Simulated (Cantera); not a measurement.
Cantera run:

```python
import numpy as np
import cantera as ct

gas_names = [...]  # 109 gases of nasa_gas.yaml made of C, Cl, H, Si
cond_names = """
    C(gr) C6H6(L) C7H8(L) C8H18(L),n-octa Si(cr) Si(L) SiC(b)
""".split()


# ... load() reads the species with a 1 bar reference pressure and builds the phases ...
atoms = {
    'CH3SiCl3': {'C': 1, 'H': 3, 'Si': 1, 'CL': 3},
    'C2H2': {'C': 2, 'H': 2},
    'H2': {'H': 2},
}
top_T = {'C(gr)': 4500, 'SiC(b)': 3050}  # K; cautious upper limits of use, not melting points


# ... equilibrate(T, P, feed) seeds the gas with the atoms and calls Mixture.equilibrate('TP', solver="vcs", rtol=1e-11, max_steps=5000) ...
results = []
P = 620  # Pa
for T in [1575, 1625, 1675, 1725, 1775, 1825, 1875, 1925, 1975, 2025, 2075, 2125]:
    for m in [91, 110, 140, 180, 220, 270, 340, 430, 530, 660, 820, 1000, 1300]:
        feed = {'CH3SiCl3': 1, 'C2H2': 0.093, 'H2': m}  # mol
        mix = equilibrate(T, P, feed)
        results.append((T, P, feed, dict(zip(mix.species_names, mix.species_moles))))

for T, P, feed, n in results:
    print(f"{T:7g} {feed['H2']:10.4g}  " + (" + ".join(c for c in cond_names if n.get(c, 0) > 1e-12) or "gas only"))
```

Result:

```
   1575         91  C(gr) + SiC(b)
   1575        110  C(gr) + SiC(b)
   1575        140  C(gr) + SiC(b)
   1575        180  C(gr) + SiC(b)
   1575        220  C(gr) + SiC(b)
   1575        270  C(gr) + SiC(b)
   1575        340  C(gr) + SiC(b)
   1575        430  C(gr) + SiC(b)
   1575        530  C(gr) + SiC(b)
   1575        660  C(gr) + SiC(b)
   1575        820  C(gr) + SiC(b)
   1575       1000  C(gr) + SiC(b)
   1575       1300  C(gr) + SiC(b)
   1625         91  C(gr) + SiC(b)
   1625        110  C(gr) + SiC(b)
   1625        140  C(gr) + SiC(b)
   1625        180  C(gr) + SiC(b)
   1625        220  C(gr) + SiC(b)
   1625        270  C(gr) + SiC(b)
   1625        340  C(gr) + SiC(b)
   1625        430  C(gr) + SiC(b)
   1625        530  C(gr) + SiC(b)
   1625        660  C(gr) + SiC(b)
   1625        820  C(gr) + SiC(b)
   1625       1000  C(gr) + SiC(b)
   1625       1300  C(gr) + SiC(b)
   1675         91  C(gr) + SiC(b)
   1675        110  C(gr) + SiC(b)
   1675        140  C(gr) + SiC(b)
   1675        180  C(gr) + SiC(b)
   1675        220  C(gr) + SiC(b)
   1675        270  C(gr) + SiC(b)
   1675        340  C(gr) + SiC(b)
   1675        430  C(gr) + SiC(b)
   1675        530  C(gr) + SiC(b)
   1675        660  C(gr) + SiC(b)
   1675        820  C(gr) + SiC(b)
   1675       1000  C(gr) + SiC(b)
   1675       1300  C(gr) + SiC(b)
   1725         91  C(gr) + SiC(b)
   1725        110  C(gr) + SiC(b)
   1725        140  C(gr) + SiC(b)
   1725        180  C(gr) + SiC(b)
   1725        220  C(gr) + SiC(b)
   1725        270  C(gr) + SiC(b)
   1725        340  C(gr) + SiC(b)
   1725        430  C(gr) + SiC(b)
   1725        530  C(gr) + SiC(b)
   1725        660  C(gr) + SiC(b)
   1725        820  C(gr) + SiC(b)
   1725       1000  SiC(b)
   1725       1300  SiC(b)
   1775         91  C(gr) + SiC(b)
   1775        110  C(gr) + SiC(b)
   1775        140  C(gr) + SiC(b)
   1775        180  C(gr) + SiC(b)
   1775        220  C(gr) + SiC(b)
   1775        270  C(gr) + SiC(b)
   1775        340  C(gr) + SiC(b)
   1775        430  C(gr) + SiC(b)
   1775        530  C(gr) + SiC(b)
   1775        660  C(gr) + SiC(b)
   1775        820  SiC(b)
   1775       1000  SiC(b)
   1775       1300  SiC(b)
   1825         91  C(gr) + SiC(b)
   1825        110  C(gr) + SiC(b)
   1825        140  C(gr) + SiC(b)
   1825        180  C(gr) + SiC(b)
   1825        220  C(gr) + SiC(b)
   1825        270  C(gr) + SiC(b)
   1825        340  C(gr) + SiC(b)
   1825        430  C(gr) + SiC(b)
   1825        530  SiC(b)
   1825        660  SiC(b)
   1825        820  SiC(b)
   1825       1000  SiC(b)
   1825       1300  SiC(b)
   1875         91  C(gr) + SiC(b)
   1875        110  C(gr) + SiC(b)
   1875        140  C(gr) + SiC(b)
   1875        180  C(gr) + SiC(b)
   1875        220  C(gr) + SiC(b)
   1875        270  C(gr) + SiC(b)
   1875        340  SiC(b)
   1875        430  SiC(b)
   1875        530  SiC(b)
   1875        660  SiC(b)
   1875        820  SiC(b)
   1875       1000  SiC(b)
   1875       1300  SiC(b)
   1925         91  C(gr) + SiC(b)
   1925        110  C(gr) + SiC(b)
   1925        140  C(gr) + SiC(b)
   1925        180  C(gr) + SiC(b)
   1925        220  C(gr) + SiC(b)
   1925        270  SiC(b)
   1925        340  SiC(b)
   1925        430  SiC(b)
   1925        530  SiC(b)
   1925        660  SiC(b)
   1925        820  SiC(b)
   1925       1000  SiC(b)
   1925       1300  SiC(b)
   1975         91  C(gr) + SiC(b)
   1975        110  C(gr) + SiC(b)
   1975        140  C(gr) + SiC(b)
   1975        180  C(gr) + SiC(b)
   1975        220  SiC(b)
   1975        270  SiC(b)
   1975        340  SiC(b)
   1975        430  SiC(b)
   1975        530  SiC(b)
   1975        660  SiC(b)
   1975        820  SiC(b)
   1975       1000  SiC(b)
   1975       1300  SiC(b)
   2025         91  C(gr) + SiC(b)
   2025        110  C(gr) + SiC(b)
   2025        140  C(gr) + SiC(b)
   2025        180  SiC(b)
   2025        220  SiC(b)
   2025        270  SiC(b)
   2025        340  SiC(b)
   2025        430  SiC(b)
   2025        530  SiC(b)
   2025        660  SiC(b)
   2025        820  SiC(b)
   2025       1000  SiC(b)
   2025       1300  gas only
   2075         91  C(gr) + SiC(b)
   2075        110  C(gr) + SiC(b)
   2075        140  C(gr) + SiC(b)
   2075        180  SiC(b)
   2075        220  SiC(b)
   2075        270  SiC(b)
   2075        340  SiC(b)
   2075        430  SiC(b)
   2075        530  SiC(b)
   2075        660  gas only
   2075        820  gas only
   2075       1000  gas only
   2075       1300  gas only
   2125         91  C(gr) + SiC(b)
   2125        110  C(gr) + SiC(b)
   2125        140  C(gr) + SiC(b)
   2125        180  C(gr) + SiC(b)
   2125        220  C(gr) + SiC(b)
   2125        270  SiC(b)
   2125        340  gas only
   2125        430  gas only
   2125        530  gas only
   2125        660  gas only
   2125        820  gas only
   2125       1000  gas only
   2125       1300  gas only
```

Equilibrium computed with Cantera from the NASA thermochemical tables; the gas is ideal and each condensed phase is pure. The feed counts by its element totals alone. The tables' values for SiCl3 are old estimates.
